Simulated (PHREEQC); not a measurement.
Part of a PHREEQC output (ion-association model, phreeqc.dat) (species under 1e-09 mol/kgw left out):

```
Initial solution 1.

-----------------------------Solution composition------------------------------

	Elements           Molality       Moles

	B                 2.280e-02   2.280e-02
	C(4)              3.800e-02   3.800e-02
	Na                4.940e-02   4.940e-02

----------------------------Description of solution----------------------------

                                       pH  =   9.013      Charge balance
                                       pe  =   4.000
    Specific Conductance (µS/cm,  15°C)  = 2885
                        Density (g/cm³)  =   1.00267
                               Volume (L)  =   1.00218
                        Activity of water  =   0.998
                 Ionic strength (mol/kgw)  =   5.045e-02
                       Mass of water (kg)  =   1.000e+00
                 Total alkalinity (eq/kg)  =   4.940e-02
                       Total CO2 (mol/kg)  =   3.800e-02
                       Temperature (°C)  =  15.00
                  Electrical balance (eq)  =  -2.577e-12
 Percent error, 100*(Cat-|An|)/(Cat+|An|)  =  -0.00
                               Iterations  =   6
                                  Total H  = 1.111073e+02
                                  Total O  = 5.568855e+01

----------------------------Distribution of species----------------------------

                                               Log       Log       Log    mole V
   Species          Molality    Activity  Molality  Activity     Gamma  cm³/mol

   OH-             5.733e-06   4.663e-06    -5.242    -5.331    -0.090     -4.41
   H+              1.135e-09   9.710e-10    -8.945    -9.013    -0.068      0.00
   H2O             5.551e+01   9.981e-01     1.744    -0.001     0.000     18.03
B             2.280e-02
   H3BO3           1.422e-02   1.439e-02    -1.847    -1.842     0.005     38.36
   H2BO3-          8.576e-03   7.061e-03    -2.067    -2.151    -0.084     (0)
C(4)          3.800e-02
   HCO3-           3.437e-02   2.854e-02    -1.464    -1.545    -0.081     24.07
   CO3-2           2.305e-03   1.096e-03    -2.637    -2.960    -0.323     -5.70
   NaHCO3          6.696e-04   6.775e-04    -3.174    -3.169     0.005      1.80
   NaCO3-          5.856e-04   4.821e-04    -3.232    -3.317    -0.084     -1.81
   CO2             7.198e-05   7.282e-05    -4.143    -4.138     0.005     33.93
Na            4.940e-02
   Na+             4.814e-02   3.981e-02    -1.317    -1.400    -0.083     -1.81
   NaHCO3          6.696e-04   6.775e-04    -3.174    -3.169     0.005      1.80
   NaCO3-          5.856e-04   4.821e-04    -3.232    -3.317    -0.084     -1.81

------------------------------Saturation indices-------------------------------

  Phase               SI** log IAP   log K(288 K,   1 atm)

  CO2(g)           -2.80     -4.14   -1.34  CO2
  H2(g)           -26.06    -29.13   -3.07  H2
  H2O(g)           -1.77     -0.00    1.77  H2O
  O2(g)           -34.65    -37.46   -2.81  O2

**For a gas, SI = log10(fugacity). Fugacity = pressure * phi / 1 atm.
  For ideal gases, phi = 1.
```

What share of the Na does its main species hold, and what mean charge does dissolved Na carry?

Na+ holds 97 % of the Na; over all its species the charge per Na is 0.96.

This is a speciation only: nothing precipitates in the calculation. Rows of some solids may be left out of the saturation table. The pe isn't typed and stays at its default of 4, so the indices of metals, sulfur and redox gases mean little. The printed conductance leaves out ions that have no diffusion coefficient in the database. Solids whose constants lack an enthalpy keep their 25 °C log K in the table.
